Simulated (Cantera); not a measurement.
Cantera with NASA thermochemical tables; ideal gases at 1 bar, condensed phases pure. Values are per mole of reaction as written; species without (g) are pure solids or liquids, kept so even where they would boil at 1 bar.

**Question.** Between 300 and 1525 K, where is each reaction favourable under standard conditions?
- 5 NO(g) + 2 Nb → 5 N(g) + Nb₂O₅

**Answer.** 
- 5 NO(g) + 2 Nb → 5 N(g) + Nb₂O₅: ΔG° is 74 kJ at 300 K and 283 kJ at 1525 K; it stays positive (K < 1). ΔH° is 71 kJ and ΔS° -139 J/K at 1525 K.
